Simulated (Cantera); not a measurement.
Source: NASA polynomial tables (part measured, part estimated), evaluated in Cantera. Values are per mole of reaction as written; species without (g) are pure solids or liquids, kept so even where they would boil at 1 bar.

H2(g) + 2 NH3(g) + 2 Cl(g) = 2 NH4Cl

```
T (K)  ΔH° (kJ)  ΔS° (J/K)  ΔG° (kJ)  log10 K
-----  --------  ---------  --------  -------
300         [?]        [?]       [?]      [?]
473         [?]        [?]       [?]      [?]
523         [?]        [?]       [?]      [?]
573      -761.2     -613.4    -409.7    37.35
623      -759.3     -610.3    -379.1    31.79
673         [?]        [?]       [?]      [?]
723      -754.4     -602.9    -318.5    23.01
```

Task: What belongs in the gaps?

Result: 
- 300, ΔH° (kJ): -779.8
- 300, ΔS° (J/K): -656.5
- 300, ΔG° (kJ): -582.8
- 300, log10 K: 101.48
- 473, ΔH° (kJ): -763.8
- 473, ΔS° (J/K): -618.3
- 473, ΔG° (kJ): -471.3
- 473, log10 K: 52.05
- 523, ΔH° (kJ): -762.7
- 523, ΔS° (J/K): -616.1
- 523, ΔG° (kJ): -440.5
- 523, log10 K: 43.99
- 673, ΔH° (kJ): -757.1
- 673, ΔS° (J/K): -606.7
- 673, ΔG° (kJ): -348.7
- 673, log10 K: 27.07
